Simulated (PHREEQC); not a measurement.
Make-up at 70 °C: 0.029 mol CuCl2 per kg of water. Closed to the air; pH follows from the charge balance.

Computed with PHREEQC (ion-association model, wateq4f.dat).

Task: Give the saturation index SI = log(IAP/K) of Cu(OH)2 (Cu(OH)2), Tenorite (CuO), Atacamite (Cu2(OH)3Cl), before anything precipitates. Which could form?

Result: Cu(OH)2 -1.13; Tenorite -0.11; Atacamite +1.07. Supersaturated: Atacamite. (pH 4.05.)

At this temperature some constants are extrapolated from 25 °C, and those without enthalpy data are left unchanged.
